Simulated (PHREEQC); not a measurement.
PHREEQC input (ion-association model, wateq4f.dat):

```
SOLUTION 1
  temp 25
  units mol/kgw
  pH 7 charge
  N(5) 0.08
  K 0.08084
  Br 0.00084
END
```

Output (species under 1e-12 mol/kgw left out):

```
Initial solution 1.

-----------------------------Solution composition------------------------------

	Elements           Molality       Moles

	Br                8.400e-04   8.400e-04
	K                 8.084e-02   8.084e-02
	N(5)              8.000e-02   8.000e-02

----------------------------Description of solution----------------------------

                                       pH  =   6.985      Charge balance
                                       pe  =   4.000
                        Activity of water  =   0.997
                 Ionic strength (mol/kgw)  =   8.084e-02
                       Mass of water (kg)  =   1.000e+00
                 Total alkalinity (eq/kg)  =  -9.049e-18
                       Temperature (°C)  =  25.00
                  Electrical balance (eq)  =  -2.975e-14
 Percent error, 100*(Cat-|An|)/(Cat+|An|)  =  -0.00
                               Iterations  =   4
                                  Total H  = 1.110124e+02
                                  Total O  = 5.574622e+01

----------------------------Distribution of species----------------------------

                                               Log       Log       Log    mole V
   Species          Molality    Activity  Molality  Activity     Gamma  cm³/mol

   H+              1.241e-07   1.035e-07    -6.906    -6.985    -0.079      0.00
   OH-             1.241e-07   9.647e-08    -6.906    -7.016    -0.109     (0)
   H2O             5.551e+01   9.973e-01     1.744    -0.001     0.000     18.07
Br            8.400e-04
   Br-             8.400e-04   6.664e-04    -3.076    -3.176    -0.101     (0)
K             8.084e-02
   K+              8.084e-02   6.303e-02    -1.092    -1.200    -0.108     (0)
N(5)          8.000e-02
   NO3-            8.000e-02   6.163e-02    -1.097    -1.210    -0.113     (0)

------------------------------Saturation indices-------------------------------

  Phase               SI** log IAP   log K(298 K,   1 atm)

  H2(g)           -21.97    -25.12   -3.15  H2
  H2O(g)           -1.51     -0.00    1.51  H2O
  O2(g)           -39.25    -42.14   -2.89  O2

**For a gas, SI = log10(fugacity). Fugacity = pressure * phi / 1 atm.
  For ideal gases, phi = 1.
```

This is a speciation only: nothing precipitates in the calculation. Species that the database lacks are ignored. Rows of some solids may be left out of the saturation table. The pe isn't typed and stays at its default of 4, so the indices of metals, sulfur and redox gases mean little.
